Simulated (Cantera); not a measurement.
A freely propagating, adiabatic, planar premixed flame of C₂H₄ : O₂ : N₂ = 1 : 2 : 7.52 (molar parts), equivalence ratio 1.5, unburnt at 500 K and 4.30 bar; mixture-averaged transport, grid criteria slope 0.08 and curve 0.16, no radiation.

Detailed kinetics in Cantera: GRI-Mech 3.0 (53 species, 325 reactions). GRI-Mech 3.0 was tuned for natural gas; its chemistry of ethylene as a main component is partial and can be far from experiment. Burning velocities carry a grid error of a few per cent, more on coarse grids.

Problem. Predict: laminar burning velocity; thermal thickness; peak x(CH₃); peak x(HO₂); peak x(HCO); peak x(CO).

Solution. 
```json
{
  "laminar_burning_velocity": "127 cm/s",
  "thermal_thickness": "0.0669 mm",
  "peak x(CH₃)": "0.00169",
  "peak x(HO₂)": "0.00113",
  "peak x(HCO)": "0.000111",
  "peak x(CO)": "0.130"
}
```
